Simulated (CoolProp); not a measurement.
A single-stage vapour-compression cycle with the fluid: evaporating at 266.15 K (dew point), condensing at 289.15 K (bubble point), superheat 0 K, subcooling 8 K, compressor efficiency 0.8, no pressure losses. The same conditions are run with several fluids, on thermodynamics alone (safety and materials aside).

Model: reference Helmholtz-energy equation of state of each fluid (CF3OCH3 (HFE-143m): Akasaka 2012; n-perfluorobutane: Gao 2022; R1233zd(E): Akasaka 2022; R245fa: Akasaka 2015; R115: Lemmon 2016; R125: Lemmon 2005), in CoolProp.

| fluid | cooling COP | pressure ratio | discharge temperature (K) | refrigerating effect (kJ/kg) | volumetric capacity (kJ/m³) |
|---|---|---|---|---|---|
| CF3OCH3 (HFE-143m) | 8.87 | 2.20 | 294.4 | 182 | 1770 |
| n-perfluorobutane | 8.72 | 2.40 | 289.1 | 82.6 | ___ |
| R1233zd(E) | 9.02 | 2.64 | 295.8 | 189 | 402 |
| R245fa | 9.00 | ___ | 293.5 | 189 | ___ |
| R115 | ___ | 2.02 | 289.2 | ___ | 2640 |
| R125 | 8.55 | 2.02 | ___ | 120 | ___ |

Task: Some entries are withheld; supply them.

Result: 
- n-perfluorobutane, volumetric capacity (kJ/m³): 765
- R245fa, pressure ratio: 2.75
- R245fa, volumetric capacity (kJ/m³): 449
- R115, cooling COP: 8.63
- R115, refrigerating effect (kJ/kg): 96.4
- R125, discharge temperature (K): 292.9
- R125, volumetric capacity (kJ/m³): 4000

The compression ends wet for: n-perfluorobutane; R115.
